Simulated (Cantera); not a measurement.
What does this Cantera script print?

```python
import numpy as np
import cantera as ct

gas_names = """
    C CN CO CO2 C2 CCN CNC C2N2 C2O C3 C3O2 C4 C4N2 C5 N NCO NO NO2 NO3 N2 N2O O O2 O3 Si SiC SiC2 SiN
    SiO SiO2 Si2 Si2C Si2N Si3
""".split()
cond_names = """
    C(gr) Si(cr) Si(L) SiC(b) SiO2(Lqz) SiO2(hqz) SiO2(L) Si2N2O(s) Si3N4(a)
""".split()


# ... load() reads the species with a 1 bar reference pressure and builds the phases ...
atoms = {
    'SiC': {'Si': 1, 'C': 1},
    'CO2': {'C': 1, 'O': 2},
    'N2': {'N': 2},
}
top_T = {'C(gr)': 4500, 'SiC(b)': 3050, 'Si2N2O(s)': 2100, 'Si3N4(a)': 2400}  # K; cautious upper limits of use, not melting points


# ... equilibrate(T, P, feed) seeds the gas with the atoms and calls Mixture.equilibrate('TP', solver="vcs", rtol=1e-11, max_steps=5000) ...
results = []
feed = {'SiC': 1, 'CO2': 0.014, 'N2': 7.9}  # mol
T = 1473  # K
P = 13332.2  # Pa
mix = equilibrate(T, P, feed)
results.append((T, P, feed, dict(zip(mix.species_names, mix.species_moles))))
print(gas.report(threshold=1e-06))
for i in range(1, mix.n_phases):
    print(f"{mix.phase(i).name:16s} {mix.phase_moles(i):12.5e} mol")
```

It prints:

```
       temperature   1473 K
          pressure   13332 Pa
           density   0.030496 kg/m^3
  mean mol. weight   28.014 kg/kmol
   phase of matter   gas

                          1 kg             1 kmol
                     ---------------   ---------------
          enthalpy        1.3353e+06        3.7408e+07  J
   internal energy        8.9815e+05        2.5161e+07  J
           entropy            9209.5          2.58e+05  J/K
    Gibbs function        -1.223e+07       -3.4262e+08  J
 heat capacity c_p            1237.9             34678  J/K
 heat capacity c_v             941.1             26364  J/K

                      mass frac. Y      mole frac. X     chem. pot. / RT
                     ---------------   ---------------   ---------------
                CO        0.00021073        0.00021076           -46.212
                N2           0.99979           0.99979           -27.972
     [  +32 minor]        3.1413e-07        1.9934e-07

C(gr)             1.01247e+00 mol
Si(cr)            0.00000e+00 mol
SiC(b)            0.00000e+00 mol
SiO2(hqz)         0.00000e+00 mol
Si2N2O(s)         2.64719e-02 mol
Si3N4(a)          3.15685e-01 mol
```

Equilibrium computed with Cantera from the NASA thermochemical tables; the gas is ideal and each condensed phase is pure. N2 is the only nitrogen source here; it is nearly inert below about 1500 K, so the nitride shown seldom forms there in practice. Mutual solubility and eutectic melting of coexisting phases are not modelled.
